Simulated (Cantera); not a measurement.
Source: NASA polynomial tables (part measured, part estimated), evaluated in Cantera. Values are per mole of reaction as written; species without (g) are pure solids or liquids, kept so even where they would boil at 1 bar. TiC: taken at fixed stoichiometry.

**Question.** Between 350 and 500 K, where is each reaction favourable under standard conditions?
- TiCl4 + C ⇌ CCl4(g) + Ti
- C + TiCl2 ⇌ 2 Cl(g) + TiC
- 4 TiCl3 + 7 C ⇌ 4 TiC + 3 CCl4(g)

**Answer.** 
- TiCl4 + C ⇌ CCl4(g) + Ti: ΔG° is 680 kJ at 350 K and 669 kJ at 500 K; it stays positive (K < 1). ΔH° is 700 kJ and ΔS° 62 J/K at 500 K.
- C + TiCl2 ⇌ 2 Cl(g) + TiC: ΔG° is 482 kJ at 350 K and 443 kJ at 500 K; it stays positive (K < 1). ΔH° is 574 kJ and ΔS° 261 J/K at 500 K.
- 4 TiCl3 + 7 C ⇌ 4 TiC + 3 CCl4(g): ΔG° is 1714 kJ at 350 K and 1652 kJ at 500 K; it stays positive (K < 1). ΔH° is 1854 kJ and ΔS° 405 J/K at 500 K.
